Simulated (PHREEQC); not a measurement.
0.022 mol of Quartz (SiO2) reacts with 1 kg of water holding 7.8 mmol/kgw KCl at 60 °C by the database's rate law, with 2.1 m² per mol, salt factor 1. Oxygen is held at 0.21 atm. CO2 from the air is kept out. Only these solids could form: Sylvite.

Base run: PHREEQC, ion-association model, phreeqc.dat. Each further column changes one thing. The table gives dissolved Si (mol/kgw).

| time (s) | base | surface area ten times larger | temperature from 60 to 75 °C |
|---|---|---|---|
| 6000 | 2.55e-10 | 2.55e-9 | 1.03e-9 |
| 15100 | 6.42e-10 | 6.42e-9 | 2.60e-9 |
| 60000 | 2.55e-9 | 2.55e-8 | 1.03e-8 |
| 239000 | 1.02e-8 | 1.02e-7 | 4.12e-8 |
| 600000 | 2.55e-8 | 2.55e-7 | 1.03e-7 |
| 1510000 | 6.42e-8 | 6.42e-7 | 2.60e-7 |
| 6000000 | 2.55e-7 | 2.54e-6 | 1.03e-6 |

Constants without temperature data keep their 25 °C values here.
